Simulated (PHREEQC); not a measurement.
Predominance of Fe at 25 °C: total Fe 1e-05 mol/kgw, P 0.021, in an inert sodium salt; pH is set by adding NaOH or an inert acid, and the ionic strength runs from 0.073 to 0.31 mol/kgw over the map. No CO2 enters from the air. The second axis is pe, inside the stability field of water, with full redox equilibrium. The run lets Hematite, Vivianite, Strengite, Magnetite precipitate or redissolve, and no other solid.  Each point names the form that holds most of the Fe.

The numbers come from PHREEQC with the ion-association model, wateq4f.dat.

Task: Which form predominates at each of these points? (1) pH 10, pe -8.5 (Eh -0.50 V); (2) pH 13, pe 3.5 (Eh 0.21 V); (3) pH 3, pe 3.5 (Eh 0.21 V); (4) pH 4, pe 2 (Eh 0.12 V); (5) pH 1, pe 12.5 (Eh 0.74 V).

Result: (1) Magnetite (solid); (2) Hematite (solid); (3) FeH2PO4+; (4) FeH2PO4+; (5) FeH2PO4+2.

Phases and species missing from the database can't appear, and slow reactions may keep a real system off this map. H3PO4, which wateq4f.dat lacks, is added to it with the constant of phreeqc.dat. Solid Fe(OH)2 and iron metal are not in the database.
